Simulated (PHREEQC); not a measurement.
PHREEQC input (ion-association model, phreeqc.dat):

```
SOLUTION 1
  temp 25
  units mmol/kgw
  pH 7 charge
  Cl 5.6
  Mg 1.7
  C(4) 0.046
  Na 2.292
END
```

Output (species under 1e-10 mol/kgw left out):

```
Initial solution 1.

-----------------------------Solution composition------------------------------

	Elements           Molality       Moles

	C(4)              4.600e-05   4.600e-05
	Cl                5.600e-03   5.600e-03
	Mg                1.700e-03   1.700e-03
	Na                2.292e-03   2.292e-03

----------------------------Description of solution----------------------------

                                       pH  =   9.366      Charge balance
                                       pe  =   4.000
    Specific Conductance (µS/cm,  25°C)  = 673
                        Density (g/cm³)  =   0.99728
                               Volume (L)  =   1.00303
                        Activity of water  =   1.000
                 Ionic strength (mol/kgw)  =   7.362e-03
                       Mass of water (kg)  =   1.000e+00
                 Total alkalinity (eq/kg)  =   9.200e-05
                       Total CO2 (mol/kg)  =   4.600e-05
                       Temperature (°C)  =  25.00
                  Electrical balance (eq)  =  -6.275e-18
 Percent error, 100*(Cat-|An|)/(Cat+|An|)  =  -0.00
                               Iterations  =   8
                                  Total H  = 1.110125e+02
                                  Total O  = 5.550639e+01

----------------------------Distribution of species----------------------------

                                               Log       Log       Log    mole V
   Species          Molality    Activity  Molality  Activity     Gamma  cm³/mol

   OH-             2.575e-05   2.349e-05    -4.589    -4.629    -0.040     -4.05
   H+              4.669e-10   4.308e-10    -9.331    -9.366    -0.035      0.00
   H2O             5.551e+01   9.998e-01     1.744    -0.000     0.000     18.07
C(4)          4.600e-05
   HCO3-           3.608e-05   3.306e-05    -4.443    -4.481    -0.038     24.75
   CO3-2           5.105e-06   3.598e-06    -5.292    -5.444    -0.152     -5.06
   MgCO3           4.087e-06   4.094e-06    -5.389    -5.388     0.001    -17.09
   MgHCO3+         5.049e-07   4.612e-07    -6.297    -6.336    -0.039      5.52
   NaCO3-          1.538e-07   1.405e-07    -6.813    -6.852    -0.039     -0.95
   NaHCO3          3.891e-08   3.898e-08    -7.410    -7.409     0.001      1.80
   CO2             3.197e-08   3.203e-08    -7.495    -7.495     0.001     34.43
Cl            5.600e-03
   Cl-             5.600e-03   5.112e-03    -2.252    -2.291    -0.040     18.13
Mg            1.700e-03
   Mg+2            1.684e-03   1.192e-03    -2.774    -2.924    -0.150    -21.65
   MgOH+           1.094e-05   1.005e-05    -4.961    -4.998    -0.037     (0)
   MgCO3           4.087e-06   4.094e-06    -5.389    -5.388     0.001    -17.09
   MgHCO3+         5.049e-07   4.612e-07    -6.297    -6.336    -0.039      5.52
Na            2.292e-03
   Na+             2.292e-03   2.097e-03    -2.640    -2.678    -0.039     -1.40
   NaCO3-          1.538e-07   1.405e-07    -6.813    -6.852    -0.039     -0.95
   NaHCO3          3.891e-08   3.898e-08    -7.410    -7.409     0.001      1.80

------------------------------Saturation indices-------------------------------

  Phase               SI** log IAP   log K(298 K,   1 atm)

  CO2(g)           -6.03     -7.49   -1.47  CO2
  H2(g)           -26.78    -29.88   -3.10  H2
  H2O(g)           -1.50     -0.00    1.50  H2O
  Halite           -6.54     -4.97    1.57  NaCl
  O2(g)           -29.72    -32.62   -2.89  O2

**For a gas, SI = log10(fugacity). Fugacity = pressure * phi / 1 atm.
  For ideal gases, phi = 1.
```

This is a speciation only: nothing precipitates in the calculation. Complexes and solids missing from the database can't appear. Rows of some solids may be left out of the saturation table. The pe isn't typed and stays at its default of 4, so the indices of metals, sulfur and redox gases mean little.
